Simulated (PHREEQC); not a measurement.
**Polishing slurry liquid**

Dissolve 0.013 mol KOH, 0.00041 mol H4SiO4, 0.0079 mol CuSO4 and 0.013 mol NaHCO3 per kg of water at 25 °C. Closed to the air; pH follows from the charge balance.

Computed with PHREEQC (ion-association model, wateq4f.dat).

**Question.** Give the saturation index SI = log(IAP/K) of Antlerite (Cu3(OH)4SO4), Tenorite (CuO), Mirabilite (Na2SO4:10H2O), Nahcolite (NaHCO3), Brochantite (Cu4(OH)6SO4), Chalcedony (SiO2), Malachite (Cu2(OH)2CO3), before anything precipitates. Which could form?

**Answer.** Antlerite +6.83; Tenorite +3.73; Mirabilite -5.25; Nahcolite -3.52; Brochantite +11.13; Chalcedony +0.15; Malachite +7.20. Supersaturated: Antlerite, Tenorite, Brochantite, Chalcedony, Malachite. (pH 8.26.)

The database's constant for dissolved Cu(OH)2 is higher than later reviews accept.

A positive SI says that a solid can form, not how fast.
